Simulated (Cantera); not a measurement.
**Reactions in the system H-N-O-Zr**

Source: NASA polynomial tables (part measured, part estimated), evaluated in Cantera. Values are per mole of reaction as written; species without (g) are pure solids or liquids, kept so even where they would boil at 1 bar. ZrN: taken at fixed stoichiometry.

OH(g) + 2 ZrN = H(g) + N2O(g) + 2 Zr

```json
[
 {"T (K)": "300", "ΔH° (kJ)": "990.7", "ΔS° (J/K)": "150.9", "ΔG° (kJ)": "945.5", "log10 K": "-164.62", "condensed phases": "ZrN(s), Zr(α)"},
 {"T (K)": "1073", "ΔH° (kJ)": "989.7", "ΔS° (J/K)": "148.5", "ΔG° (kJ)": "830.4", "log10 K": "-40.42", "condensed phases": "ZrN(s), Zr(α)"},
 {"T (K)": "1123", "ΔH° (kJ)": "989.9", "ΔS° (J/K)": "148.6", "ΔG° (kJ)": "823.0", "log10 K": "-38.28", "condensed phases": "ZrN(s), Zr(α)"},
 {"T (K)": "1173", "ΔH° (kJ)": "997.7", "ΔS° (J/K)": "155.6", "ΔG° (kJ)": "815.3", "log10 K": "-36.30", "condensed phases": "ZrN(s), Zr(β)"},
 {"T (K)": "1223", "ΔH° (kJ)": "997.5", "ΔS° (J/K)": "155.3", "ΔG° (kJ)": "807.5", "log10 K": "-34.49", "condensed phases": "ZrN(s), Zr(β)"},
 {"T (K)": "1273", "ΔH° (kJ)": "997.2", "ΔS° (J/K)": "155.1", "ΔG° (kJ)": "799.7", "log10 K": "-32.81", "condensed phases": "ZrN(s), Zr(β)"}
]
```
